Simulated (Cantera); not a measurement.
Feed: 1 mol Al₂O₃, 0.32 mol MgO, 8.4 mol H₂O, at 1125 °C and 10.0 mbar.

Method: chemical equilibrium by Gibbs-energy minimisation in Cantera with the NASA 1993 tables (ideal gas, pure condensed phases). Candidate condensed phases: Al, Al₂O₃, H₂O, Mg, MgAl₂O₄, MgO, Mg(OH)₂; 25 gas species. Mutual solubility and eutectic melting of coexisting phases are not modelled. Condensed phases not in the tables: alloys, solid solutions and most ternary compounds. Rates play no part.

Base state: H₂O 0.999, H₂ 0.000346, O₂ 0.000161, OH 5.02e-5 (mole fractions); condensed: Al₂O₃(s) + MgAl₂O₄(s).

Question: What changes in the equilibrium state with this change: temperature from 1125 °C to 1850 °C?

Answer: 
```tsv
species	before	after
H₂O	0.999	0.907
H₂	0.000346	0.0457
O₂	0.000161	0.0189
OH	5.02e-5	0.0188
AlO₂H	<1e-9	1.44e-5
Mg	<1e-9	2.63e-5
O	1.17e-7	0.00224
H	8.82e-7	0.00767
Al₂O₃(s), mol	0.680	0.680
MgAl₂O₄(s), mol	0.320	0.320
```
